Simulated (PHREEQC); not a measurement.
PHREEQC input (Pitzer model, pitzer.dat):

```
SOLUTION 1
  temp 25
  pressure 50
  units mol/kgw
  pH 7 charge
  Cl 5.202
  Na 5.1
  Ba 0.051
END
```

Output (species under 1e-10 mol/kgw left out):

```
Initial solution 1.

-----------------------------Solution composition------------------------------

	Elements           Molality       Moles

	Ba                5.100e-02   5.100e-02
	Cl                5.202e+00   5.202e+00
	Na                5.100e+00   5.100e+00

----------------------------Description of solution----------------------------

                                       pH  =   6.470      Charge balance
                                       pe  =   4.000
    Specific Conductance (µS/cm,  25°C)  = 231563
                        Density (g/cm³)  =   1.17829
                               Volume (L)  =   1.11066
                        Activity of water  =   0.799
                 Ionic strength (mol/kgw)  =   5.253e+00
                       Mass of water (kg)  =   1.000e+00
                 Total alkalinity (eq/kg)  =   1.779e-15
                       Temperature (°C)  =  25.00
                           Pressure (atm)  = 50.00
                  Electrical balance (eq)  =   7.103e-14
 Percent error, 100*(Cat-|An|)/(Cat+|An|)  =   0.00
                               Iterations  =   7
                         Gamma iterations  =   4
                      Osmotic coefficient  =   1.20019
                         Density of water  =   0.99925
                                  Total H  = 1.110124e+02
                                  Total O  = 5.550622e+01

----------------------------Distribution of species----------------------------

                                                    MacInnes  MacInnes
                                MacInnes       Log       Log       Log    mole V
   Species          Molality    Activity  Molality  Activity     Gamma  cm³/mol

   OH-             6.886e-08   2.458e-08    -7.162    -7.609    -0.447      3.90
   H+              6.886e-08   3.386e-07    -7.162    -6.470     0.692      0.00
   H2O             5.551e+01   7.994e-01     1.744    -0.097     0.000     18.03
Ba            5.100e-02
   Ba+2            5.100e-02   2.852e-02    -1.292    -1.545    -0.252     -6.33
Cl            5.202e+00
   Cl-             5.202e+00   3.110e+00     0.716     0.493    -0.223     19.98
Na            5.100e+00
   Na+             5.100e+00   6.734e+00     0.708     0.828     0.121      1.23

------------------------------Saturation indices-------------------------------

  Phase               SI** log IAP   log K(298 K,  50 atm)

  H2O(g)           -1.58     -0.10    1.49  H2O
  Halite           -0.27      1.32    1.59  NaCl

**For a gas, SI = log10(fugacity). Fugacity = pressure * phi / 1 atm.
  For ideal gases, phi = 1.
```

This is a speciation only: nothing precipitates in the calculation. Species that the database lacks are ignored. Under pressure, the constants of complexes without a molar volume in the database are unreliable. Rows of some solids may be left out of the saturation table. The pe isn't typed and stays at its default of 4, so the indices of metals, sulfur and redox gases mean little. Solids without a molar volume get a wrong pressure term in the table.
